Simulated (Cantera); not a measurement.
Input: 1 mol TiCl4, 9 mol N2, 13 mol H2, equilibrated at 1948.15 K and 10000 Pa.

These are equilibrium values from Cantera (NASA tables, ideal gas, pure condensed phases), not measurements of a reactor. Candidate condensed phases: NH4Cl, Ti, TiCl2, TiCl3, TiCl4, TiN; 17 gas species. The tables' values for TiCl2 are old estimates; treat these amounts as uncertain. TiN: taken at fixed stoichiometry. Rates play no part.

Problem. What is the equilibrium state?

Solution. 
```
Item                                     Value
-----------------------------------  ---------
x(H2)                                    0.471
x(N2)                                    0.363
x(HCl)                                   0.160
x(TiCl3)                               0.00253
x(H)                                   0.00246
x(TiCl2)                              0.000884
x(Cl)                                 0.000624
x(TiCl4)                               5.87e-5
x(TiCl)                                4.84e-6
n(TiN(s))                            0.918 mol
gas amount                           23.55 mol
log10 activity of Ti(l) (absent)         -3.41
log10 activity of TiCl4(l) (absent)      -7.04
```
